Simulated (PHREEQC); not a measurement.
Make-up at 25 °C: 0.016 mol CaCl2, 0.0047 mol Na2CO3 and 0.00022 mol MgSO4 per kg of water. Closed to the air; pH follows from the charge balance.

The numbers come from PHREEQC with the ion-association model, wateq4f.dat.

Problem. Give the saturation index SI = log(IAP/K) of Brucite (Mg(OH)2), Gypsum (CaSO4:2H2O), before anything precipitates. Which could form?

Solution. Brucite -0.05; Gypsum -1.83. All of them are undersaturated. (pH 10.43.)
